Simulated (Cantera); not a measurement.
A closed system holds: 1 mol C2H5OH, 0.034 mol H2O, 0.23 mol N2, equilibrated at 1425 K and 0.790 bar.

These are equilibrium values from Cantera (NASA tables, ideal gas, pure condensed phases), not measurements of a reactor. Candidate condensed phases: C, C6H6, C7H8, C8H18, H2O; 136 gas species. Equilibrium is a limit: real reactors are often held back by kinetics, nucleation or transport.

Base state: H2 0.704, CO 0.241, N2 0.0536, CH4 0.00147, H2O 0.000406, HCN 0.000118, CO2 6.10e-5 (mole fractions); condensed: C(graphite).

Q: What changes in the equilibrium state with this change: temperature from 1425 K to 1523 K?

A: 
```json
[
 {"species": "H2", "before": "0.704", "after": "0.705"},
 {"species": "CO", "before": "0.241", "after": "0.241"},
 {"species": "N2", "before": "0.0536", "after": "0.0534"},
 {"species": "CH4", "before": "0.00147", "after": "0.000903"},
 {"species": "H2O", "before": "0.000406", "after": "0.000195"},
 {"species": "H", "before": "6.44e-6", "after": "2.18e-5"},
 {"species": "CO2", "before": "6.10e-5", "after": "2.49e-5"},
 {"species": "HCN", "before": "0.000118", "after": "0.000241"},
 {"species": "C(graphite), mol", "before": "0.961", "after": "0.962"}
]
```

Q: What changes in the equilibrium state with this change: H2O from 0.034 to 2.1 mol?

A: 
```
species             before    after
----------------  --------  -------
H2                   0.704    0.570
CO                   0.241    0.249
H2O               0.000406    0.126
CO2                6.10e-5   0.0242
N2                  0.0536   0.0314
CH4                0.00147  2.61e-6
HCN               0.000118  2.19e-7
C(graphite), mol     0.961        0
```

Q: What changes in the equilibrium state with this change: C2H5OH replaced by C6H6?

A: 
```
species             before    after
----------------  --------  -------
H2                   0.704    0.917
N2                  0.0536   0.0698
CO                   0.241   0.0103
CO2                6.10e-5  1.12e-7
H2O               0.000406  2.27e-5
NH3                8.48e-6  1.44e-5
CH4                0.00147  0.00250
C(graphite), mol     0.961     5.96
```
